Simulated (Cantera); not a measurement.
Predominance diagram of Mg at 625 K against the partial pressures of O₂ and CO₂ (log10, bar). Source: NASA polynomial tables (part measured, part estimated), evaluated in Cantera. Candidates: Mg(s), MgCO₃(s), MgO(s). Only these pure phases compete in this equilibrium. 

Problem. Which phase is stable at these pairs, and which metal-bearing vapour leads over it? (-5.3, -7.5); (-1.8, -33); (-23.2, 1); (-19.6, -24.5); (-39.2, -24.5); (-35.7, -11.8); (-25, -20.2)

Solution. 
```
log p(O₂)  log p(CO₂)     phase  chief vapour  log p (bar)
---------  ----------  --------  ------------  -----------
-5.3             -7.5    MgO(s)           MgO        -45.5
-1.8              -33    MgO(s)           MgO        -45.5
-23.2               1  MgCO₃(s)            Mg        -41.0
-19.6           -24.5    MgO(s)            Mg        -41.1
-39.2           -24.5    MgO(s)            Mg        -31.3
-35.7           -11.8    MgO(s)            Mg        -33.0
-25             -20.2    MgO(s)            Mg        -38.4
```
